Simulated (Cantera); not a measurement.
Cantera with NASA thermochemical tables; ideal gases at 1 bar, condensed phases pure. Values are per mole of reaction as written; species without (g) are pure solids or liquids, kept so even where they would boil at 1 bar.

**Question.** Between 300 and 1073 K, where is each reaction favourable under standard conditions?
- Li3N + O(g) = NO(g) + 3 Li

**Answer.** 
- Li3N + O(g) = NO(g) + 3 Li: ΔG° is -16 kJ at 300 K and -84 kJ at 1073 K; it stays negative (K > 1). ΔH° is 3 kJ and ΔS° 81 J/K at 1073 K.
